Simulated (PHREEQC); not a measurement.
**Ultrapure water in contact with air or piping: an equilibrium model**

Model water analysis in mmol/kgw, 34 °C, pH 6.88, pe 10.4:

```tsv
constituent	mmol/kgw
Na	8.24e-05
K	0.00172
Ca	0.000619
Mg	0.000215
Cl	0.00158
S(6)	0.000808
Alkalinity (meq/kgw)	0.000241
Ba	8.73e-06
Si	3.48e-05
N(5)	2.23e-06
Cd	4.36e-06
```

Valence states are taken as typed.

All values are PHREEQC results (ion-association model, phreeqc.dat), not measurements.

Problem. Give the saturation index SI = log(IAP/K) of Barite (BaSO4), Quartz (SiO2), Chalcedony (SiO2), SiO2(a) (SiO2), before anything precipitates. Which could form?

Solution. Barite -4.40; Quartz -3.61; Chalcedony -4.01; SiO2(a) -4.82. All of them are undersaturated.
